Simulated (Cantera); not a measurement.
Cantera run:

```python
import numpy as np
import cantera as ct

gas_names = """
    H NO2 H2O ZrO2
""".split()
cond_names = """
    Zr(a) Zr(b) Zr(L) ZrN(s) ZrN(L)
""".split()


# ... load() reads the species with a 1 bar reference pressure and builds the phases ...
species = {s.name: s for s in load("nasa_gas.yaml", gas_names) + load("nasa_condensed.yaml", cond_names)}
# Each term lists the table entries of one substance; the one whose range holds T is used.
reactions = {
    '4 H(g) + Zr + NO2(g) = 2 H2O(g) + ZrN':
        [(-4, ['H']), (-1, ['Zr(a)', 'Zr(b)', 'Zr(L)']), (-1, ['NO2']), (2, ['H2O']), (1, ['ZrN(s)', 'ZrN(L)'])],
    'Zr + 2 H2O(g) = 4 H(g) + ZrO2(g)':
        [(-1, ['Zr(a)', 'Zr(b)', 'Zr(L)']), (-2, ['H2O']), (4, ['H']), (1, ['ZrO2'])],
}


def pick(names, T):
    return next(species[n] for n in names if species[n].thermo.min_temp <= T <= species[n].thermo.max_temp)


results = []
for label, terms in reactions.items():
    print(label)
    print("     T/K   dH/kJ  dS/(J/K)   dG/kJ   log10 K")
    for T in [848, 923, 998, 1073, 1148, 1223]:
        used = [(nu, pick(names, T)) for nu, names in terms]
        dH = sum(nu * s.thermo.h(T) for nu, s in used) / 1e6
        dS = sum(nu * s.thermo.s(T) for nu, s in used) / 1e3
        dG = dH - T * dS / 1e3
        logK = -dG * 1e6 / (ct.gas_constant * T * np.log(10))
        results.append((label, T, dH, dS, dG, logK, [s.name for _, s in used]))
        print(f"{T:8g} {dH:8.1f} {dS:8.1f} {dG:8.1f} {logK:8.2f}")
```

It prints:

```
4 H(g) + Zr + NO2(g) = 2 H2O(g) + ZrN
     T/K   dH/kJ  dS/(J/K)   dG/kJ   log10 K
     848  -1774.6   -358.8  -1470.4    90.57
     923  -1777.1   -361.6  -1443.3    81.68
     998  -1779.5   -364.2  -1416.1    74.12
    1073  -1781.9   -366.4  -1388.7    67.60
    1148  -1788.1   -372.0  -1361.1    61.93
    1223  -1789.9   -373.5  -1333.2    56.94
Zr + 2 H2O(g) = 4 H(g) + ZrO2(g)
     T/K   dH/kJ  dS/(J/K)   dG/kJ   log10 K
     848   1089.2    354.2    788.8   -48.59
     923   1091.4    356.7    762.2   -43.13
     998   1093.5    358.8    735.3   -38.49
    1073   1095.3    360.6    708.4   -34.48
    1148   1092.9    358.6    681.3   -31.00
    1223   1094.7    360.1    654.4   -27.95
```

Cantera with NASA thermochemical tables; ideal gases at 1 bar, condensed phases pure. ZrN: taken at fixed stoichiometry. Condensed species are held in their standard states even where they would react or evaporate.
